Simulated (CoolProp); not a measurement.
The fluid at 298.15 K and 9.09 MPa flows at 0.44 m/s in a round tube of 50 mm bore and 1.5 µm roughness, fully developed (64/Re and Nu = 3.66 if laminar; Colebrook and Gnielinski if turbulent). The same conditions are run with several fluids, on thermodynamics alone (safety and materials aside).

Computed with CoolProp (reference Helmholtz-energy equation of state of each fluid (R407C: Lemmon 2003; propane: Lemmon 2009; n-dodecane: Lemmon 2004; m-xylene: Zhou 2012; R22: Kamei 1995)). Blends and air are pseudo-pure fits.

```csv
fluid,Reynolds number,Darcy friction factor,pressure drop (Pa/m),heat-transfer coefficient (W/(m² K)),mass flow (kg/h)
R407C,148000,0.0168,(withheld),991,3690
propane,101000,0.0181,18.0,808,1600
n-dodecane,10900,0.0302,44.0,371,(withheld)
m-xylene,30500,0.0235,39.4,(withheld),2690
R22,(withheld),0.0161,38.5,979,(withheld)
```

### Question
Some entries are withheld; supply them.

### Answer

- R407C, pressure drop (Pa/m): 38.6
- n-dodecane, mass flow (kg/h): 2340
- m-xylene, heat-transfer coefficient (W/(m² K)): 601
- R22, Reynolds number: 185000
- R22, mass flow (kg/h): 3830

Transport values come from each fluid's own correlations; those of R22 are estimates that may be off by 10 % or more.
